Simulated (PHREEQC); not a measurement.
0.21 mol of Quartz (SiO2) reacts with 1 kg of water at 80 °C by the database's rate law, with 18 m² per mol, salt factor 1. Oxygen is held at 0.21 atm. The system is closed to CO2. Nothing may precipitate in this run.

Base run: PHREEQC, ion-association model, phreeqc.dat. Each further column changes one thing. The table gives pH.

```tsv
time (s)	base	surface area ten times larger	temperature from 80 to 95 °C
125000	6.29	6.28	6.16
375000	6.29	6.26	6.15
500000	6.29	6.25	6.15
625000	6.29	6.24	6.14
875000	6.29	6.23	6.14
1120000	6.28	6.21	6.13
1250000	6.28	6.21	6.13
1380000	6.28	6.20	6.13
1620000	6.28	6.20	6.12
1880000	6.28	6.19	6.12
2000000	6.27	6.18	6.12
```

At this temperature some constants are extrapolated from 25 °C, and those without enthalpy data are left unchanged.
